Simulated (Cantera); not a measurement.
Oxide etching and cleaning by halides: Al2O3 + Cl2 + H2

A closed system holds: 1 mol Al2O3, 46 mol Cl2, 4.7 mol H2.

Cantera equilibrium calculation (NASA polynomials, part measured and part estimated; ideal gas, pure solids and liquids). Candidate condensed phases: Al, AlCl3, Al2O3, H2O; 29 gas species. The tables' values for AlCl2 are old estimates. Condensed phases not in the tables: AlOCl. Kinetics and transport are ignored.

Question: Map the stable condensed phases over T = 450, 550, 650, 750, 850, 950, 1050, 1150, 1250, 1350, 1450, 1550, 1650 °C and P in Pa = 1, 6.8, 46, 320, 2200, 15000, 100000.

Answer: 
```
T in °C \ P in Pa
              1    6.8     46    320   2200  15000 100000
   1650       A      A      A      A      A      B      B
   1550       A      A      A      A      A      B      B
   1450       A      A      A      A      A      B      A
   1350       A      A      A      A      A      A      A
   1250       A      A      A      A      A      A      A
   1150       A      A      A      A      A      A      A
   1050       A      A      A      A      A      A      A
    950       A      A      A      A      A      A      A
    850       A      A      A      A      A      A      A
    750       A      A      A      A      A      A      A
    650       A      A      A      A      A      A      A
    550       A      A      A      A      A      A      A
    450       A      A      A      A      A      A      A
```
A: Al2O3; B: gas only.
